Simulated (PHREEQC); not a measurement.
0.089 g of hydrous ferric oxide (600 m²/g; 0.2 weak and 0.005 strong sites per Fe, Dzombak-Morel constants, diffuse double layer) in 1 kg of water with 0.1 mol/kgw of an inert sodium salt and 7.3e-05 mol/kgw NiCl2 and 1.9e-06 mol/kgw CdCl2, at 25 °C; the pH is set by adding NaOH or the inert anion's acid. Oxygen is held at 0.21 atm. CO2 from the air is kept out. Precipitation was switched off in this run.

The series has 17 steps of pH, from 4 to 12.

Computed with PHREEQC (ion-association model, wateq4f.dat).

Task: Near which pH is half of the Ni sorbed, and on which side is more sorbed?

Result: Near pH 7.5, with more sorbed at higher pH.

Task: Near which pH is half of the Cd sorbed, and on which side is more sorbed?

Result: Near pH 7.8, with more sorbed at higher pH.

Task: At which pH does the surface charge pass through zero?

Result: Near pH 9.1.

Along this series the solution becomes supersaturated in solids that the run did not let form, among them Ni(OH)2.
